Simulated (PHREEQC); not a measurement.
Consider water at 20 °C with 0.13 mol Fe2(SO4)3 and 0.00071 mol CuCl2 per kg of water. It is in equilibrium with CO2 at log p = -3.4 (atm). Otherwise closed; pH follows from the charge balance.

Equilibrium calculation in PHREEQC: ion-association model, phreeqc.dat.

Task: Give the saturation index SI = log(IAP/K) of Fe(OH)3(a) (Fe(OH)3), Hematite (Fe2O3), Goethite (FeOOH), before anything precipitates. Which could form?

Result: Fe(OH)3(a) -0.75; Hematite +11.92; Goethite +4.97. Supersaturated: Hematite, Goethite. (pH 2.44.)
